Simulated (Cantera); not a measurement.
A closed system holds: 1 mol Ti, 0.69 mol NH3, equilibrated at 1900 K and 12.0 mbar.

These are equilibrium values from Cantera (NASA tables, ideal gas, pure condensed phases), not measurements of a reactor. Candidate condensed phases: Ti, TiN; 10 gas species. Mutual solubility and eutectic melting of coexisting phases are not modelled. TiN: taken at fixed stoichiometry. Condensed phases not in the tables: Ti2N, N, O or C dissolved in the metal. Rates play no part.

Question: What is the equilibrium state?

Answer: 
```json
{
 "x(H2)": "0.993",
 "x(H)": "0.00722",
 "x(Ti)": "0.000202",
 "n(Ti(β))": "0.310 mol",
 "n(TiN(s))": "0.690 mol",
 "gas_amount": "1.039 mol"
}
```
